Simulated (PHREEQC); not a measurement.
PHREEQC input (ion-association model, phreeqc.dat):

```
SOLUTION 1
  temp 25
  units mmol/kgw
  pH 3.14
  pe 8.9
  Na 60.1
  K 0.0971
  Ca 3.6
  Mg 7.71
  Cl 20.2 charge
  S(6) 31.4
  Fe(3) 0.0557
END
```

Output (species under 1e-08 mol/kgw left out):

```
Initial solution 1.

-----------------------------Solution composition------------------------------

	Elements           Molality       Moles

	Ca                3.600e-03   3.600e-03
	Cl                2.184e-02   2.184e-02  Charge balance
	Fe(3)             5.570e-05   5.570e-05
	K                 9.710e-05   9.710e-05
	Mg                7.710e-03   7.710e-03
	Na                6.010e-02   6.010e-02
	S(6)              3.140e-02   3.140e-02

----------------------------Description of solution----------------------------

                                       pH  =   3.140
                                       pe  =   8.900
    Specific Conductance (µS/cm,  25°C)  = 7223
                        Density (g/cm³)  =   1.00187
                               Volume (L)  =   1.00364
                        Activity of water  =   0.998
                 Ionic strength (mol/kgw)  =   1.016e-01
                       Mass of water (kg)  =   1.000e+00
                 Total alkalinity (eq/kg)  =  -1.768e-03
                       Temperature (°C)  =  25.00
                  Electrical balance (eq)  =  -2.082e-17
 Percent error, 100*(Cat-|An|)/(Cat+|An|)  =  -0.00
                               Iterations  =   9
                                  Total H  = 1.110141e+02
                                  Total O  = 5.563183e+01

----------------------------Distribution of species----------------------------

                                               Log       Log       Log    mole V
   Species          Molality    Activity  Molality  Activity     Gamma  cm³/mol

   H+              8.784e-04   7.244e-04    -3.056    -3.140    -0.084      0.00
   H2O             5.551e+01   9.980e-01     1.744    -0.001     0.000     18.07
Ca            3.600e-03
   Ca+2            2.267e-03   8.820e-04    -2.644    -3.055    -0.410    -17.43
   CaSO4           1.324e-03   1.356e-03    -2.878    -2.868     0.010      7.50
   CaHSO4+         8.273e-06   6.455e-06    -5.082    -5.190    -0.108     (0)
Cl            2.184e-02
   Cl-             2.184e-02   1.672e-02    -1.661    -1.777    -0.116     18.34
   FeCl+2          4.159e-07   1.556e-07    -6.381    -6.808    -0.427     (0)
   FeCl2+          1.486e-08   1.162e-08    -7.828    -7.935    -0.107     (0)
Fe(3)         5.570e-05
   FeSO4+          3.735e-05   2.922e-05    -4.428    -4.534    -0.107     (0)
   FeOH+2          7.327e-06   2.742e-06    -5.135    -5.562    -0.427     (0)
   Fe(SO4)2-       7.080e-06   5.525e-06    -5.150    -5.258    -0.108     (0)
   Fe+3            1.747e-06   3.083e-07    -5.758    -6.511    -0.753     (0)
   Fe(OH)2+        1.589e-06   1.251e-06    -5.799    -5.903    -0.104     (0)
   FeCl+2          4.159e-07   1.556e-07    -6.381    -6.808    -0.427     (0)
   FeHSO4+2        1.529e-07   5.667e-08    -6.816    -7.247    -0.431     (0)
   FeCl2+          1.486e-08   1.162e-08    -7.828    -7.935    -0.107     (0)
   Fe2(OH)2+4      1.071e-08   2.024e-10    -7.970    -9.694    -1.724     (0)
K             9.710e-05
   K+              9.170e-05   6.997e-05    -4.038    -4.155    -0.117      9.24
   KSO4-           5.398e-06   4.250e-06    -5.268    -5.372    -0.104     34.38
Mg            7.710e-03
   Mg+2            4.279e-03   1.734e-03    -2.369    -2.761    -0.392    -21.13
   MgSO4           3.431e-03   3.513e-03    -2.465    -2.454     0.010      5.84
Na            6.010e-02
   Na+             5.761e-02   4.518e-02    -1.239    -1.345    -0.106     -1.09
   NaSO4-          2.486e-03   1.957e-03    -2.605    -2.708    -0.104     16.33
S(6)          3.140e-02
   SO4-2           2.331e-02   8.643e-03    -1.632    -2.063    -0.431     15.60
   MgSO4           3.431e-03   3.513e-03    -2.465    -2.454     0.010      5.84
   NaSO4-          2.486e-03   1.957e-03    -2.605    -2.708    -0.104     16.33
   CaSO4           1.324e-03   1.356e-03    -2.878    -2.868     0.010      7.50
   HSO4-           7.802e-04   6.088e-04    -3.108    -3.216    -0.108     40.54
   FeSO4+          3.735e-05   2.922e-05    -4.428    -4.534    -0.107     (0)
   CaHSO4+         8.273e-06   6.455e-06    -5.082    -5.190    -0.108     (0)
   Fe(SO4)2-       7.080e-06   5.525e-06    -5.150    -5.258    -0.108     (0)
   KSO4-           5.398e-06   4.250e-06    -5.268    -5.372    -0.104     34.38
   FeHSO4+2        1.529e-07   5.667e-08    -6.816    -7.247    -0.431     (0)

------------------------------Saturation indices-------------------------------

  Phase               SI** log IAP   log K(298 K,   1 atm)

  Fe(OH)3(a)       -1.98      2.91    4.89  Fe(OH)3
  Goethite          3.91      2.91   -1.00  FeOOH
  Gypsum           -0.54     -5.12   -4.58  CaSO4:2H2O
  H2(g)           -24.13    -27.23   -3.10  H2
  H2O(g)           -1.50     -0.00    1.50  H2O
  Halite           -4.69     -3.12    1.57  NaCl
  Hematite          9.82      5.82   -4.01  Fe2O3
  Jarosite-K        0.23     -8.98   -9.21  KFe3(SO4)2(OH)6
  O2(g)           -35.03    -37.92   -2.89  O2
  Sylvite          -6.83     -5.93    0.90  KCl

**For a gas, SI = log10(fugacity). Fugacity = pressure * phi / 1 atm.
  For ideal gases, phi = 1.
```

This is a speciation only: nothing precipitates in the calculation. The solution is supersaturated, for example in Jarosite-K, Hematite (slow to form), so a real one may precipitate; this is no full list. Rows of some solids may be left out of the saturation table.
